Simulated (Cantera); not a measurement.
Premixed flame

A freely propagating, adiabatic, planar premixed flame of 7.75 % C2H4, 19.4 % O2, 72.9 % N2, equivalence ratio 1.2, unburnt at 575 K and 0.920 bar; multicomponent+Soret transport, grid criteria slope 0.08 and curve 0.16, no radiation.

Detailed kinetics in Cantera: GRI-Mech 3.0 (53 species, 325 reactions). GRI-Mech 3.0 was tuned for natural gas; its chemistry of ethylene as a main component is partial and can be far from experiment. Burning velocities carry a grid error of a few per cent, more on coarse grids.

```json
[
 {"z (mm)": "-0.727", "T (K)": "575", "u (m/s)": "2.57", "x C2H4": "0.0775", "x O2": "0.194", "x C2H": "<1e-8", "x CH3": "<1e-8", "x CO": "2.63e-7", "x H2O2": "<1e-8"},
 {"z (mm)": "-0.485", "T (K)": "575", "u (m/s)": "2.57", "x C2H4": "0.0775", "x O2": "0.194", "x C2H": "<1e-8", "x CH3": "3.50e-8", "x CO": "5.12e-6", "x H2O2": "7.78e-8"},
 {"z (mm)": "-0.363", "T (K)": "576", "u (m/s)": "2.58", "x C2H4": "0.0774", "x O2": "0.193", "x C2H": "<1e-8", "x CH3": "2.41e-7", "x CO": "4.36e-5", "x H2O2": "6.63e-7"},
 {"z (mm)": "-0.242", "T (K)": "588", "u (m/s)": "2.64", "x C2H4": "0.0770", "x O2": "0.192", "x C2H": "<1e-8", "x CH3": "2.27e-6", "x CO": "0.000590", "x H2O2": "8.44e-6"},
 {"z (mm)": "-0.121", "T (K)": "848", "u (m/s)": "3.88", "x C2H4": "0.0666", "x O2": "0.170", "x C2H": "<1e-8", "x CH3": "0.000252", "x CO": "0.0146", "x H2O2": "9.29e-5"},
 {"z (mm)": "-0.0606", "T (K)": "1289", "u (m/s)": "6.04", "x C2H4": "0.0413", "x O2": "0.127", "x C2H": "2.37e-7", "x CH3": "0.00110", "x CO": "0.0462", "x H2O2": "9.01e-5"},
 {"z (mm)": "0", "T (K)": "1722", "u (m/s)": "8.26", "x C2H4": "0.0129", "x O2": "0.0791", "x C2H": "8.02e-6", "x CH3": "0.00149", "x CO": "0.0842", "x H2O2": "4.67e-6"},
 {"z (mm)": "0.0606", "T (K)": "1985", "u (m/s)": "9.65", "x C2H4": "0.00156", "x O2": "0.0455", "x C2H": "1.73e-5", "x CH3": "0.000679", "x CO": "0.104", "x H2O2": "5.79e-7"},
 {"z (mm)": "0.121", "T (K)": "2082", "u (m/s)": "10.1", "x C2H4": "8.06e-5", "x O2": "0.0283", "x C2H": "4.91e-6", "x CH3": "0.000121", "x CO": "0.104", "x H2O2": "1.99e-7"},
 {"z (mm)": "0.242", "T (K)": "2124", "u (m/s)": "10.3", "x C2H4": "8.06e-8", "x O2": "0.0172", "x C2H": "3.25e-8", "x CH3": "1.06e-6", "x CO": "0.0909", "x H2O2": "1.46e-7"},
 {"z (mm)": "0.485", "T (K)": "2162", "u (m/s)": "10.4", "x C2H4": "<1e-8", "x O2": "0.0132", "x C2H": "<1e-8", "x CH3": "<1e-8", "x CO": "0.0800", "x H2O2": "1.27e-7"},
 {"z (mm)": "0.969", "T (K)": "2209", "u (m/s)": "10.6", "x C2H4": "<1e-8", "x O2": "0.0114", "x C2H": "<1e-8", "x CH3": "<1e-8", "x CO": "0.0764", "x H2O2": "1.08e-7"},
 {"z (mm)": "1.94", "T (K)": "2272", "u (m/s)": "10.9", "x C2H4": "<1e-8", "x O2": "0.00974", "x C2H": "<1e-8", "x CH3": "<1e-8", "x CO": "0.0749", "x H2O2": "8.91e-8"}
]
```
x: mole fraction of selected species; z is measured from the peak of heat release.

```
Property                     Value
------------------------  --------
laminar burning velocity  257 cm/s
thermal thickness         0.242 mm
peak x(C2H)                1.79e-5
peak x(CH3)                0.00153
peak x(CO)                   0.106
peak x(H2O2)              0.000114
```
